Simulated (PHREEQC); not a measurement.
PHREEQC input (ion-association model, phreeqc.dat):

```
SOLUTION 1
  temp 25
  units mol/kgw
  pH 7 charge
  F 0.17
  S(6) 0.007
  Cu(2) 0.0097
  Cl 0.0054
END
```

Output (species under 1e-10 mol/kgw left out):

```
Initial solution 1.

-----------------------------Solution composition------------------------------

	Elements           Molality       Moles

	Cl                5.400e-03   5.400e-03
	Cu(2)             9.700e-03   9.700e-03
	F                 1.700e-01   1.700e-01
	S(6)              7.000e-03   7.000e-03

----------------------------Description of solution----------------------------

                                       pH  =   1.917      Charge balance
                                       pe  =   4.000
    Specific Conductance (µS/cm,  25°C)  = 6330
                        Density (g/cm³)  =   0.99989
                               Volume (L)  =   1.00499
                        Activity of water  =   0.997
                 Ionic strength (mol/kgw)  =   4.113e-02
                       Mass of water (kg)  =   1.000e+00
                 Total alkalinity (eq/kg)  =  -1.700e-01
                       Temperature (°C)  =  25.00
                  Electrical balance (eq)  =  -4.200e-13
 Percent error, 100*(Cat-|An|)/(Cat+|An|)  =  -0.00
                               Iterations  =   8
                                  Total H  = 1.111824e+02
                                  Total O  = 5.553422e+01

----------------------------Distribution of species----------------------------

                                               Log       Log       Log    mole V
   Species          Molality    Activity  Molality  Activity     Gamma  cm³/mol

   H+              1.403e-02   1.209e-02    -1.853    -1.917    -0.065      0.00
   H2O             5.551e+01   9.966e-01     1.744    -0.001     0.000     18.07
Cl            5.400e-03
   Cl-             5.344e-03   4.419e-03    -2.272    -2.355    -0.083     18.23
   CuCl+           5.563e-05   4.609e-05    -4.255    -4.336    -0.082      0.81
   CuCl2           1.083e-07   1.094e-07    -6.965    -6.961     0.004     31.02
Cu(2)         9.700e-03
   Cu+2            7.655e-03   3.876e-03    -2.116    -2.412    -0.296    -26.16
   CuSO4           1.292e-03   1.304e-03    -2.889    -2.885     0.004     13.09
   CuF+            6.979e-04   5.809e-04    -3.156    -3.236    -0.080     (0)
   CuCl+           5.563e-05   4.609e-05    -4.255    -4.336    -0.082      0.81
   CuCl2           1.083e-07   1.094e-07    -6.965    -6.961     0.004     31.02
   CuOH+           3.855e-09   3.194e-09    -8.414    -8.496    -0.082     (0)
F             1.700e-01
   HF              1.480e-01   1.494e-01    -0.830    -0.826     0.004     12.50
   F-              9.992e-03   8.237e-03    -2.000    -2.084    -0.084     -1.15
   HF2-            5.672e-03   4.721e-03    -2.246    -2.326    -0.080     22.22
   CuF+            6.979e-04   5.809e-04    -3.156    -3.236    -0.080     (0)
S(6)          7.000e-03
   SO4-2           3.380e-03   1.648e-03    -2.471    -2.783    -0.312     15.16
   HSO4-           2.328e-03   1.938e-03    -2.633    -2.713    -0.080     40.43
   CuSO4           1.292e-03   1.304e-03    -2.889    -2.885     0.004     13.09

------------------------------Saturation indices-------------------------------

  Phase               SI** log IAP   log K(298 K,   1 atm)

  H2(g)           -11.88    -14.98   -3.10  H2
  H2O(g)           -1.50     -0.00    1.50  H2O
  O2(g)           -59.52    -62.41   -2.89  O2

**For a gas, SI = log10(fugacity). Fugacity = pressure * phi / 1 atm.
  For ideal gases, phi = 1.
```

This is a speciation only: nothing precipitates in the calculation. Species that the database lacks are ignored. Rows of some solids may be left out of the saturation table. The pe isn't typed and stays at its default of 4, so the indices of metals, sulfur and redox gases mean little. The printed conductance leaves out ions that have no diffusion coefficient in the database.
